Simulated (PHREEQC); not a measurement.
PHREEQC input (ion-association model, wateq4f.dat):

```
SOLUTION 1
  temp 25
  units mol/kgw
  pH 7 charge
  S(6) 0.2
  Cl 0.00078
  Cu(2) 0.00039
END
```

Output (species under 1e-10 mol/kgw left out):

```
Initial solution 1.

-----------------------------Solution composition------------------------------

	Elements           Molality       Moles

	Cl                7.800e-04   7.800e-04
	Cu(2)             3.900e-04   3.900e-04
	S(6)              2.000e-01   2.000e-01

----------------------------Description of solution----------------------------

                                       pH  =   0.748      Charge balance
                                       pe  =   4.000
                        Activity of water  =   0.993
                 Ionic strength (mol/kgw)  =   2.541e-01
                       Mass of water (kg)  =   1.000e+00
                 Total alkalinity (eq/kg)  =  -4.000e-01
                       Temperature (°C)  =  25.00
                  Electrical balance (eq)  =  -2.618e-11
 Percent error, 100*(Cat-|An|)/(Cat+|An|)  =  -0.00
                               Iterations  =   9
                                  Total H  = 1.114124e+02
                                  Total O  = 5.630622e+01

----------------------------Distribution of species----------------------------

                                               Log       Log       Log    mole V
   Species          Molality    Activity  Molality  Activity     Gamma  cm³/mol

   H+              2.267e-01   1.787e-01    -0.645    -0.748    -0.103      0.00
   H2O             5.551e+01   9.927e-01     1.744    -0.003     0.000     18.07
Cl            7.800e-04
   Cl-             7.798e-04   5.408e-04    -3.108    -3.267    -0.159     (0)
   CuCl+           1.743e-07   1.221e-07    -6.759    -6.913    -0.155     (0)
Cu(2)         3.900e-04
   Cu+2            2.751e-04   8.387e-05    -3.561    -4.076    -0.516     (0)
   CuSO4           1.148e-04   1.217e-04    -3.940    -3.915     0.025     (0)
   CuCl+           1.743e-07   1.221e-07    -6.759    -6.913    -0.155     (0)
S(6)          2.000e-01
   HSO4-           1.733e-01   1.235e-01    -0.761    -0.908    -0.147     (0)
   SO4-2           2.657e-02   7.105e-03    -1.576    -2.148    -0.573     (0)
   CuSO4           1.148e-04   1.217e-04    -3.940    -3.915     0.025     (0)

------------------------------Saturation indices-------------------------------

  Phase               SI** log IAP   log K(298 K,   1 atm)

  Antlerite       -19.69    -11.40    8.29  Cu3(OH)4SO4
  Atacamite       -16.53     -9.19    7.34  Cu2(OH)3Cl
  Brochantite     -29.33    -13.99   15.34  Cu4(OH)6SO4
  Chalcanthite     -3.60     -6.24   -2.64  CuSO4:5H2O
  Cu(OH)2         -11.23     -2.59    8.64  Cu(OH)2
  CuOCuSO4        -20.34     -8.81   11.53  CuO:CuSO4
  CuSO4            -9.23     -6.22    3.01  CuSO4
  H2(g)            -9.50    -12.65   -3.15  H2
  H2O(g)           -1.51     -0.00    1.51  H2O
  Langite         -30.78    -13.99   16.79  Cu4(OH)6SO4:H2O
  Melanothallite  -14.34    -10.61    3.73  CuCl2
  O2(g)           -64.20    -67.10   -2.89  O2
  Tenorite        -10.20     -2.58    7.62  CuO

**For a gas, SI = log10(fugacity). Fugacity = pressure * phi / 1 atm.
  For ideal gases, phi = 1.
```

Precipitation was switched off in this run. Species that the database lacks are ignored. Rows of some solids may be left out of the saturation table. The pe isn't typed and stays at its default of 4, so the indices of metals, sulfur and redox gases mean little.
